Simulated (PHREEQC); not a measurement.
Part of a PHREEQC output (ion-association model, wateq4f.dat) (species under 1e-09 mol/kgw left out):

```
Initial solution 1.

-----------------------------Solution composition------------------------------

	Elements           Molality       Moles

	Cl                1.210e-01   1.210e-01
	Cu(2)             2.550e-02   2.550e-02
	K                 7.000e-02   7.000e-02

----------------------------Description of solution----------------------------

                                       pH  =   4.648      Charge balance
                                       pe  =   4.000
                        Activity of water  =   0.996
                 Ionic strength (mol/kgw)  =   1.421e-01
                       Mass of water (kg)  =   1.000e+00
                 Total alkalinity (eq/kg)  =   2.792e-16
                       Temperature (°C)  =  20.00
                  Electrical balance (eq)  =   5.729e-16
 Percent error, 100*(Cat-|An|)/(Cat+|An|)  =   0.00
                               Iterations  =   9
                                  Total H  = 1.110125e+02
                                  Total O  = 5.550624e+01

----------------------------Distribution of species----------------------------

                                               Log       Log       Log    mole V
   Species          Molality    Activity  Molality  Activity     Gamma  cm³/mol

   H+              2.770e-05   2.250e-05    -4.558    -4.648    -0.090      0.00
   H2O             5.551e+01   9.964e-01     1.744    -0.002     0.000     18.05
Cl            1.210e-01
   Cl-             1.188e-01   8.784e-02    -0.925    -1.056    -0.131     (0)
   CuCl+           2.102e-03   1.567e-03    -2.677    -2.805    -0.128     (0)
   CuCl2           6.771e-05   6.996e-05    -4.169    -4.155     0.014     (0)
   CuCl3-          2.673e-08   1.993e-08    -7.573    -7.701    -0.128     (0)
Cu(2)         2.550e-02
   Cu+2            2.330e-02   8.501e-03    -1.633    -2.071    -0.438     (0)
   CuCl+           2.102e-03   1.567e-03    -2.677    -2.805    -0.128     (0)
   CuCl2           6.771e-05   6.996e-05    -4.169    -4.155     0.014     (0)
   Cu2(OH)2+2      1.099e-05   3.743e-06    -4.959    -5.427    -0.468     (0)
   CuOH+           5.050e-06   3.765e-06    -5.297    -5.424    -0.128     (0)
   Cu(OH)2         3.371e-07   3.483e-07    -6.472    -6.458     0.014     (0)
   CuCl3-          2.673e-08   1.993e-08    -7.573    -7.701    -0.128     (0)
K             7.000e-02
   K+              7.000e-02   5.178e-02    -1.155    -1.286    -0.131     (0)

------------------------------Saturation indices-------------------------------

  Phase               SI** log IAP   log K(293 K,   1 atm)

  Atacamite         1.17      8.74    7.57  Cu2(OH)3Cl
  Cu(OH)2          -1.61      7.22    8.83  Cu(OH)2
  H2(g)           -17.30    -20.42   -3.13  H2
  H2O(g)           -1.64     -0.00    1.64  H2O
  Melanothallite   -8.07     -4.18    3.88  CuCl2
  O2(g)           -50.32    -53.18   -2.85  O2
  Tenorite         -0.59      7.22    7.81  CuO

**For a gas, SI = log10(fugacity). Fugacity = pressure * phi / 1 atm.
  For ideal gases, phi = 1.
```

Problem. What share of the Cl does its main species hold, and what mean charge does dissolved Cl carry?

Solution. Cl- holds 98 % of the Cl; over all its species the charge per Cl is -0.96.

No solid was allowed to form. Examples of supersaturated solids here: Atacamite. Others may be too. Species that the database lacks are ignored. Rows of some solids may be left out of the saturation table. The pe isn't typed and stays at its default of 4, so the indices of metals, sulfur and redox gases mean little.
